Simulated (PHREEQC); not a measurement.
A solution holds 0.012 mol/kgw CsOH, 0.00019 mol/kgw H3BO3 and 0.049 mol/kgw Na2CO3, at 20 °C. Closed to the air; pH follows from the charge balance.

The numbers come from PHREEQC with the ion-association model, wateq4f.dat.

Problem. Give the saturation index SI = log(IAP/K) of Nahcolite (NaHCO3), Natron (Na2CO3:10H2O), before anything precipitates. Which could form?

Solution. Nahcolite -4.26; Natron -2.80. All of them are undersaturated. (pH 12.12.)

A positive SI says that a solid can form, not how fast.
